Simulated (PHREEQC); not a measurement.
PHREEQC input (ion-association model, wateq4f.dat):

```
SOLUTION_MASTER_SPECIES
  Tma  Tma+  0  Tma  74.145  # tetramethylammonium, taken as a free cation
SOLUTION_SPECIES
  Tma+ = Tma+
    -log_k 0
    -gamma 4.0 0
SOLUTION 1
  temp 25
  units mmol/kgw
  pH 7 charge
  Li 5.2
  B 0.59
  Cl 1.4
  Tma 1.4
END
```

Output (species under 1e-08 mol/kgw left out):

```
Initial solution 1.

-----------------------------Solution composition------------------------------

	Elements           Molality       Moles

	B                 5.900e-04   5.900e-04
	Cl                1.400e-03   1.400e-03
	Li                5.200e-03   5.200e-03
	Tma               1.400e-03   1.400e-03

----------------------------Description of solution----------------------------

                                       pH  =  11.626      Charge balance
                                       pe  =   4.000
                        Activity of water  =   1.000
                 Ionic strength (mol/kgw)  =   6.600e-03
                       Mass of water (kg)  =   1.000e+00
                 Total alkalinity (eq/kg)  =   5.200e-03
                       Temperature (°C)  =  25.00
                  Electrical balance (eq)  =  -6.963e-13
 Percent error, 100*(Cat-|An|)/(Cat+|An|)  =  -0.00
                               Iterations  =   8
                                  Total H  = 1.110182e+02
                                  Total O  = 5.551260e+01

----------------------------Distribution of species----------------------------

                                               Log       Log       Log    mole V
   Species          Molality    Activity  Molality  Activity     Gamma  cm³/mol

   OH-             4.612e-03   4.227e-03    -2.336    -2.374    -0.038     (0)
   H2O             5.551e+01   9.998e-01     1.744    -0.000     0.000     18.07
B             5.900e-04
   H2BO3-          5.878e-04   5.375e-04    -3.231    -3.270    -0.039     (0)
   H3BO3           2.208e-06   2.212e-06    -5.656    -5.655     0.001     (0)
Cl            1.400e-03
   Cl-             1.400e-03   1.283e-03    -2.854    -2.892    -0.038     (0)
Li            5.200e-03
   Li+             5.200e-03   4.789e-03    -2.284    -2.320    -0.036     (0)
Tma           1.400e-03
   Tma+            1.400e-03   1.284e-03    -2.854    -2.891    -0.037     (0)

------------------------------Saturation indices-------------------------------

  Phase               SI** log IAP   log K(298 K,   1 atm)

  H2(g)           -31.25    -34.40   -3.15  H2
  H2O(g)           -1.51     -0.00    1.51  H2O
  O2(g)           -20.69    -23.58   -2.89  O2

**For a gas, SI = log10(fugacity). Fugacity = pressure * phi / 1 atm.
  For ideal gases, phi = 1.
```

Precipitation was switched off in this run. Complexes and solids missing from the database can't appear. (CH3)4N+ isn't in the database: it is added as a free cation with an ion size of 4 Å. Rows of some solids may be left out of the saturation table. The pe isn't typed and stays at its default of 4, so the indices of metals, sulfur and redox gases mean little.
